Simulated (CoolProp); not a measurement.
CHF3 (R23) at 306.83 K and 10.9 MPa is throttled through a valve to 4.76 MPa with no heat exchange. Each further row changes one setting.

Model: reference Helmholtz-energy equation of state, Penoncello 2003, in CoolProp.

| case | temperature change (K) | final phase | final density (kg/m³) |
|---|---|---|---|
| as stated | -10.3 | liquid | (withheld) |
| outlet pressure 1.43 MPa | -52.9 | (withheld) | (withheld) |
| outlet pressure 6.19 MPa | (withheld) | (withheld) | 837 |

### Question
What belongs in the gaps?

### Answer

- as stated, final density (kg/m³): 792
- outlet pressure 1.43 MPa, final phase: two-phase, vapour fraction 0.464
- outlet pressure 1.43 MPa, final density (kg/m³): 126
- outlet pressure 6.19 MPa, temperature change (K): -6.6
- outlet pressure 6.19 MPa, final phase: supercritical
